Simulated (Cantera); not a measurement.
Input: 1 mol SiC, 0.018 mol CO2, a varied amount of N2, equilibrated at 0.495 Torr.

Cantera equilibrium calculation (NASA polynomials, part measured and part estimated; ideal gas, pure solids and liquids). Candidate condensed phases: C, Si, SiC, SiO2, Si2N2O, Si3N4; 34 gas species. N2 is the only nitrogen source here; it is nearly inert below about 1500 K, so the nitride shown seldom forms there in practice. Mutual solubility and eutectic melting of coexisting phases are not modelled. The numbers say what is thermodynamically allowed, not how fast it happens.

Task: What condenses at these points (T in K, n(N2) in mol): (1700, 25); (1500, 16); (1300, 59); (1200, 16); (1350, 220); (1350, 340); (1500, 59); (1750, 520)?

Result: 
```
T (K)  n(N2) in mol    condensed phases  Si condensed (%)
-----  ------------  ------------------  ----------------
1700             25                 SiC              98.9
1500             16                 SiC              99.1
1300             59        SiC + Si2N2O             100.0
1200             16  C + Si2N2O + Si3N4             100.0
1350            220        SiC + Si2N2O              99.9
1350            340         SiC + Si3N4              99.9
1500             59                 SiC              99.1
1750            520             C + SiC              97.6
```
